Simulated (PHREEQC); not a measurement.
3.2 g of hydrous ferric oxide (600 m²/g; 0.2 weak and 0.005 strong sites per Fe, Dzombak-Morel constants, diffuse double layer) in 1 kg of water with 0.001 mol/kgw of an inert sodium salt and 7.9e-05 mol PbCl2 and 1.5e-05 mol NaH2PO4, at 25 °C; the pH is set by adding NaOH or the inert anion's acid. Oxygen alone is held at its pressure in air (log pO2 = -0.68). No CO2 enters from the air. Nothing may precipitate in this run.

Base run: PHREEQC, ion-association model, wateq4f.dat. Each further column changes one thing. The table gives surface charge σ (C/m²).

```json
[
 {"pH": "3", "base": "0.295", "background salt from 0.001 to 0.0001 mol/kgw": "0.285", "oxide from 3.2 to 16 g/kgw": "0.340", "0.0046 mol/kgw Na2SO4 added": "0.029"},
 {"pH": "3.5", "base": "0.222", "background salt from 0.001 to 0.0001 mol/kgw": "0.205", "oxide from 3.2 to 16 g/kgw": "0.294", "0.0046 mol/kgw Na2SO4 added": "0.027"},
 {"pH": "4", "base": "0.153", "background salt from 0.001 to 0.0001 mol/kgw": "0.130", "oxide from 3.2 to 16 g/kgw": "0.226", "0.0046 mol/kgw Na2SO4 added": "0.026"},
 {"pH": "4.5", "base": "0.099", "background salt from 0.001 to 0.0001 mol/kgw": "0.074", "oxide from 3.2 to 16 g/kgw": "0.154", "0.0046 mol/kgw Na2SO4 added": "0.025"},
 {"pH": "5", "base": "0.061", "background salt from 0.001 to 0.0001 mol/kgw": "0.039", "oxide from 3.2 to 16 g/kgw": "0.094", "0.0046 mol/kgw Na2SO4 added": "0.023"},
 {"pH": "5.5", "base": "0.036", "background salt from 0.001 to 0.0001 mol/kgw": "0.019", "oxide from 3.2 to 16 g/kgw": "0.053", "0.0046 mol/kgw Na2SO4 added": "0.021"},
 {"pH": "6", "base": "0.021", "background salt from 0.001 to 0.0001 mol/kgw": "0.009", "oxide from 3.2 to 16 g/kgw": "0.028", "0.0046 mol/kgw Na2SO4 added": "0.017"},
 {"pH": "6.5", "base": "0.012", "background salt from 0.001 to 0.0001 mol/kgw": "0.005", "oxide from 3.2 to 16 g/kgw": "0.014", "0.0046 mol/kgw Na2SO4 added": "0.013"},
 {"pH": "7", "base": "0.006", "background salt from 0.001 to 0.0001 mol/kgw": "0.003", "oxide from 3.2 to 16 g/kgw": "0.007", "0.0046 mol/kgw Na2SO4 added": "0.010"},
 {"pH": "7.5", "base": "0.003", "background salt from 0.001 to 0.0001 mol/kgw": "0.001", "oxide from 3.2 to 16 g/kgw": "0.003", "0.0046 mol/kgw Na2SO4 added": "0.006"},
 {"pH": "8", "base": "0.001", "background salt from 0.001 to 0.0001 mol/kgw": "0.000", "oxide from 3.2 to 16 g/kgw": "0.001", "0.0046 mol/kgw Na2SO4 added": "0.001"},
 {"pH": "8.5", "base": "-0.002", "background salt from 0.001 to 0.0001 mol/kgw": "-0.001", "oxide from 3.2 to 16 g/kgw": "-0.002", "0.0046 mol/kgw Na2SO4 added": "-0.006"},
 {"pH": "9", "base": "-0.005", "background salt from 0.001 to 0.0001 mol/kgw": "-0.002", "oxide from 3.2 to 16 g/kgw": "-0.005", "0.0046 mol/kgw Na2SO4 added": "-0.015"}
]
```

H3PO4, which wateq4f.dat lacks, is added to it with the constant of phreeqc.dat. The database has no phosphate complexes of Pb. The oxide is taken as insoluble; below pH 4 it would dissolve. In at least one series the solution becomes supersaturated in solids that the run did not let form, among them Anglesite.
